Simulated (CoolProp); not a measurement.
The fluid at 298.15 K and 0.365 MPa is throttled through a valve to 0.0306 MPa with no heat exchange. The same conditions are run with several fluids, on thermodynamics alone (safety and materials aside).

Values from CoolProp's reference Helmholtz-energy equation of state of each fluid (R1234yf: Lemmon 2022; R507A: Lemmon 2003; nitrogen: Span 2000; chlorine: Thol 2021; R407C: Lemmon 2003). Blends and air are pseudo-pure fits.

Rank R1234yf, R507A, nitrogen, chlorine, R407C by temperature change (K), highest first.

nitrogen (-0.7), R507A (-5.9), R1234yf (-6.6), R407C (-7.2), chlorine (-10.4)

```json
[
 {"fluid": "R1234yf", "final density (kg/m³)": "1.45"},
 {"fluid": "R507A", "final density (kg/m³)": "1.25"},
 {"fluid": "nitrogen", "final density (kg/m³)": "0.347"},
 {"fluid": "chlorine", "final density (kg/m³)": "0.911"},
 {"fluid": "R407C", "final density (kg/m³)": "1.10"}
]
```
